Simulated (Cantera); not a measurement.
A freely propagating, adiabatic, planar premixed flame of 7.25 % C₂H₆, 19.5 % O₂, 73.2 % N₂, equivalence ratio 1.3, unburnt at 500 K and 0.132 atm; mixture-averaged transport, grid criteria slope 0.08 and curve 0.16, no radiation.

Computed with Cantera and GRI-Mech 3.0 (53 species, 325 reactions). Burning velocities carry a grid error of a few per cent, more on coarse grids.

Q: Predict: laminar burning velocity; thermal thickness; peak x(C₂H₂); peak x(CH₂O); peak x(O).

A: 
```json
{
 "laminar_burning_velocity": "112 cm/s",
 "thermal_thickness": "2.06 mm",
 "peak x(C₂H₂)": "0.00310",
 "peak x(CH₂O)": "0.00226",
 "peak x(O)": "0.00223"
}
```
